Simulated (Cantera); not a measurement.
Charge: 1 mol TEOS, a varied amount of N2O, at 0.750 bar.

Equilibrium computed with Cantera from the NASA thermochemical tables; the gas is ideal and each condensed phase is pure. Candidate condensed phases: C, C6H6, C7H8, C8H18, H2O, Si, SiC, SiO2, Si2N2O, Si3N4; 151 gas species. The feed counts by its element totals alone. Mutual solubility and eutectic melting of coexisting phases are not modelled. The tables hold silica as quartz up to 1696 K and as liquid above; real silica turns to tridymite and cristobalite and melts near 1996 K. The numbers say what is thermodynamically allowed, not how fast it happens.

Q: What condenses at these points (T in K, n(N2O) in mol): (925, 0.37); (1125, 9.9); (1525, 2.7); (825, 9.9); (1525, 5.1); (1425, 2.7)?

A: 
```tsv
T (K)	n(N2O) in mol	condensed phases	Si condensed (%)
925	0.37	C + SiO2	100.0
1125	9.9	SiO2	100.0
1525	2.7	C + SiO2 + Si2N2O	100.0
825	9.9	C + SiO2	100.0
1525	5.1	SiO2 + Si2N2O	100.0
1425	2.7	C + SiO2	100.0
```
